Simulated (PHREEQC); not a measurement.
Solution (75 °C): 0.18 mol KHCO3, 0.00094 mol Na2HPO4 and 0.00088 mol NaCl per kg of water. Closed to the air; pH follows from the charge balance.

All values are PHREEQC results (ion-association model, phreeqc.dat), not measurements.

Precipitation was switched off in this run.

Q: Order these Na species by the share of Na that they hold, largest first: Na+, NaCO3-, NaHCO3.

A: Na+ (86 %), NaCO3- (11 %), NaHCO3 (3.3 %)

The pH is 7.92 and the ionic strength 0.186 mol/kgw. Away from 25 °C the constants follow the database's enthalpies or fits; those with neither stay at their 25 °C values.
